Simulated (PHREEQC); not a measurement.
PHREEQC input (ion-association model, wateq4f.dat):

```
SOLUTION 1
  temp 51
  units mmol/kgw
  pH 7 charge
  B 28
  F 112
  Cu(2) 14
END
```

Output (species under 1e-08 mol/kgw left out):

```
Initial solution 1.

-----------------------------Solution composition------------------------------

	Elements           Molality       Moles

	B                 2.800e-02   2.800e-02
	Cu(2)             1.400e-02   1.400e-02
	F                 1.120e-01   1.120e-01

----------------------------Description of solution----------------------------

                                       pH  =   2.880      Charge balance
                                       pe  =   4.000
                        Activity of water  =   0.999
                 Ionic strength (mol/kgw)  =   4.269e-02
                       Mass of water (kg)  =   1.000e+00
                 Total alkalinity (eq/kg)  =  -8.400e-02
                       Temperature (°C)  =  51.00
                  Electrical balance (eq)  =  -2.761e-10
 Percent error, 100*(Cat-|An|)/(Cat+|An|)  =  -0.00
                               Iterations  =   9
                                  Total H  = 1.110309e+02
                                  Total O  = 5.551543e+01

----------------------------Distribution of species----------------------------

                                               Log       Log       Log    mole V
   Species          Molality    Activity  Molality  Activity     Gamma  cm³/mol

   H+              1.543e-03   1.318e-03    -2.812    -2.880    -0.068      0.00
   H2O             5.551e+01   9.991e-01     1.744    -0.000     0.000     18.24
B             2.800e-02
   BF4-            2.335e-02   1.879e-02    -1.632    -1.726    -0.094     (0)
   BF3OH-          1.921e-03   1.546e-03    -2.716    -2.811    -0.094     (0)
   H3BO3           1.840e-03   1.859e-03    -2.735    -2.731     0.004     (0)
   BF2(OH)2-       8.814e-04   7.091e-04    -3.055    -3.149    -0.094     (0)
   BF(OH)3-        2.757e-06   2.218e-06    -5.560    -5.654    -0.094     (0)
Cu(2)         1.400e-02
   Cu+2            1.358e-02   6.597e-03    -1.867    -2.181    -0.313     (0)
   CuF+            4.241e-04   3.488e-04    -3.373    -3.457    -0.085     (0)
   CuOH+           6.105e-08   4.999e-08    -7.214    -7.301    -0.087     (0)
   Cu2(OH)2+2      2.568e-08   1.175e-08    -7.590    -7.930    -0.339     (0)
F             1.120e-01
   BF4-            2.335e-02   1.879e-02    -1.632    -1.726    -0.094     (0)
   HF              7.467e-03   7.540e-03    -2.127    -2.123     0.004     (0)
   F-              2.865e-03   2.333e-03    -2.543    -2.632    -0.089     (0)
   BF3OH-          1.921e-03   1.546e-03    -2.716    -2.811    -0.094     (0)
   BF2(OH)2-       8.814e-04   7.091e-04    -3.055    -3.149    -0.094     (0)
   CuF+            4.241e-04   3.488e-04    -3.373    -3.457    -0.085     (0)
   HF2-            9.391e-05   7.647e-05    -4.027    -4.116    -0.089     (0)
   H2F2            5.493e-05   5.547e-05    -4.260    -4.256     0.004     (0)
   BF(OH)3-        2.757e-06   2.218e-06    -5.560    -5.654    -0.094     (0)

------------------------------Saturation indices-------------------------------

  Phase               SI** log IAP   log K(324 K,   1 atm)

  Cu(OH)2          -4.16      3.58    7.74  Cu(OH)2
  CuF2             -6.04     -7.44   -1.40  CuF2
  CuF2:2H2O        -2.68     -7.45   -4.76  CuF2:2H2O
  H2(g)           -13.76    -17.01   -3.25  H2
  H2O(g)           -0.89     -0.00    0.89  H2O
  O2(g)           -47.60    -50.64   -3.03  O2
  Tenorite         -3.15      3.58    6.72  CuO

**For a gas, SI = log10(fugacity). Fugacity = pressure * phi / 1 atm.
  For ideal gases, phi = 1.
```

Precipitation was switched off in this run. Constants without temperature data keep their 25 °C values here. Real BF4- forms and hydrolyses slowly; the run takes it at equilibrium. Rows of some solids may be left out of the saturation table. The pe isn't typed and stays at its default of 4, so the indices of metals, sulfur and redox gases mean little. Solids whose constants lack an enthalpy keep their 25 °C log K in the table.
